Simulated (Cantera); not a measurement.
Source: NASA polynomial tables (part measured, part estimated), evaluated in Cantera. Values are per mole of reaction as written; species without (g) are pure solids or liquids, kept so even where they would boil at 1 bar. VN, VO: taken at fixed stoichiometry.

### Question
Between 800 and 1850 K, where is each reaction favourable under standard conditions?
- 3 V + V₂O₅ → 5 VO
- 2 NO(g) + VN → 3 N(g) + VO₂(g)

### Answer
- 3 V + V₂O₅ → 5 VO: ΔG° is -596 kJ at 800 K and -545 kJ at 1850 K; it stays negative (K > 1). ΔH° is -623 kJ and ΔS° -42 J/K at 1850 K.
- 2 NO(g) + VN → 3 N(g) + VO₂(g): ΔG° is 1005 kJ at 800 K and 722 kJ at 1850 K; it stays positive (K < 1). ΔH° is 1214 kJ and ΔS° 265 J/K at 1850 K.
